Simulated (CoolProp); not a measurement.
A single-stage vapour-compression cycle with the fluid: evaporating at 202.15 K (dew point), condensing at 272.15 K (bubble point), superheat 2 K, subcooling 8 K, compressor efficiency 0.85, no pressure losses. The same conditions are run with several fluids, on thermodynamics alone (safety and materials aside).

Values from CoolProp's reference Helmholtz-energy equation of state of each fluid (CHF3 (R23): Penoncello 2003; R22: Kamei 1995; CH2F2 (R32): Tillner-Roth 1997; ethylene: Smukala 2000; R115: Lemmon 2016; hydrogen sulfide: Lemmon 2006).

| fluid | cooling COP | pressure ratio | discharge temperature (K) | refrigerating effect (kJ/kg) | volumetric capacity (kJ/m³) |
|---|---|---|---|---|---|
| CHF3 (R23) | 1.69 | ___ | 344.8 | 145 | 1170 |
| R22 | 1.92 | 25.1 | 362.4 | 185 | 183 |
| CH2F2 (R32) | 1.83 | ___ | 406.2 | 303 | 321 |
| ethylene | ___ | 8.06 | 342.5 | 250 | 2280 |
| R115 | ___ | 22.7 | ___ | 79.6 | ___ |
| hydrogen sulfide | 1.82 | 17.6 | 445.3 | 436 | 506 |

### Question
Complete the blanks.

### Answer

- CHF3 (R23), pressure ratio: 13.2
- CH2F2 (R32), pressure ratio: 23.2
- ethylene, cooling COP: 1.51
- R115, cooling COP: 1.78
- R115, discharge temperature (K): 281.8
- R115, volumetric capacity (kJ/m³): 138
